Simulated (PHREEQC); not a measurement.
PHREEQC input (ion-association model, phreeqc.dat):

```
SOLUTION 1
  temp 25
  units mmol/kgw
  pH 7 charge
  Cl 2.1
  K 2.1
  S(-2) 3.1
  Na 5.5
END
```

Output (species under 1e-08 mol/kgw left out):

```
Initial solution 1.

-----------------------------Solution composition------------------------------

	Elements           Molality       Moles

	Cl                2.100e-03   2.100e-03
	K                 2.100e-03   2.100e-03
	Na                5.500e-03   5.500e-03
	S(-2)             3.100e-03   3.100e-03

----------------------------Description of solution----------------------------

                                       pH  =  11.316      Charge balance
                                       pe  =   4.000
    Specific Conductance (µS/cm,  25°C)  = 1173
                        Density (g/cm³)  =   0.99736
                               Volume (L)  =   1.00307
                        Activity of water  =   1.000
                 Ionic strength (mol/kgw)  =   7.698e-03
                       Mass of water (kg)  =   1.000e+00
                 Total alkalinity (eq/kg)  =   5.500e-03
                       Temperature (°C)  =  25.00
                  Electrical balance (eq)  =   5.258e-18
 Percent error, 100*(Cat-|An|)/(Cat+|An|)  =   0.00
                               Iterations  =   8
                                  Total H  = 1.110177e+02
                                  Total O  = 5.550852e+01

----------------------------Distribution of species----------------------------

                                               Log       Log       Log    mole V
   Species          Molality    Activity  Molality  Activity     Gamma  cm³/mol

   OH-             2.302e-03   2.096e-03    -2.638    -2.679    -0.041     -4.05
   H2O             5.551e+01   9.997e-01     1.744    -0.000     0.000     18.07
Cl            2.100e-03
   Cl-             2.100e-03   1.914e-03    -2.678    -2.718    -0.040     18.13
K             2.100e-03
   K+              2.100e-03   1.913e-03    -2.678    -2.718    -0.041      9.06
Na            5.500e-03
   Na+             5.500e-03   5.023e-03    -2.260    -2.299    -0.039     -1.40
S(-2)         3.100e-03
   HS-             3.002e-03   2.734e-03    -2.523    -2.563    -0.041     20.66
   S-2             9.807e-05   6.840e-05    -4.008    -4.165    -0.156     (0)
   H2S             1.152e-07   1.154e-07    -6.939    -6.938     0.001     37.16

------------------------------Saturation indices-------------------------------

  Phase               SI** log IAP   log K(298 K,   1 atm)

  H2(g)           -30.68    -33.78   -3.10  H2
  H2O(g)           -1.50     -0.00    1.50  H2O
  H2S(g)           -5.89    -13.88   -7.99  H2S
  Halite           -6.59     -5.02    1.57  NaCl
  O2(g)           -21.92    -24.81   -2.89  O2
  Sulfur           18.81     23.69    4.88  S
  Sylvite          -6.34     -5.44    0.90  KCl

**For a gas, SI = log10(fugacity). Fugacity = pressure * phi / 1 atm.
  For ideal gases, phi = 1.
```

No solid was allowed to form. Rows of some solids may be left out of the saturation table. The pe isn't typed and stays at its default of 4, so the indices of metals, sulfur and redox gases mean little.
